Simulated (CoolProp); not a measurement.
A single-stage vapour-compression cycle with the fluid: evaporating at 233.15 K (dew point), condensing at 279.15 K (bubble point), superheat 8 K, subcooling 0 K, compressor efficiency 0.9, no pressure losses. The same conditions are run with several fluids, on thermodynamics alone (safety and materials aside).

Values from CoolProp's reference Helmholtz-energy equation of state of each fluid (1-butene: Lemmon 2005; R142b: Lemmon 2006; vinyl chloride: Thol 2022; fluoroethane (R161): Wu 2012; carbonyl sulfide: Lemmon 2006; hydrogen chloride: Thol 2018).

```json
[
 {"fluid": "1-butene", "cooling COP": "3.88", "pressure ratio": "7.32", "discharge temperature (K)": "305.1", "refrigerating effect (kJ/kg)": "335", "volumetric capacity (kJ/m³)": "207"},
 {"fluid": "R142b", "cooling COP": "3.87", "pressure ratio": "7.56", "discharge temperature (K)": "307.1", "refrigerating effect (kJ/kg)": "190", "volumetric capacity (kJ/m³)": "229"},
 {"fluid": "vinyl chloride", "cooling COP": "3.85", "pressure ratio": "7.13", "discharge temperature (K)": "340.7", "refrigerating effect (kJ/kg)": "314", "volumetric capacity (kJ/m³)": "298"},
 {"fluid": "fluoroethane (R161)", "cooling COP": "3.79", "pressure ratio": "5.86", "discharge temperature (K)": "323.9", "refrigerating effect (kJ/kg)": "342", "volumetric capacity (kJ/m³)": "762"},
 {"fluid": "carbonyl sulfide", "cooling COP": "3.75", "pressure ratio": "4.88", "discharge temperature (K)": "345.2", "refrigerating effect (kJ/kg)": "250", "volumetric capacity (kJ/m³)": "1230"},
 {"fluid": "hydrogen chloride", "cooling COP": "3.37", "pressure ratio": "3.94", "discharge temperature (K)": "364.8", "refrigerating effect (kJ/kg)": "309", "volumetric capacity (kJ/m³)": "4770"}
]
```
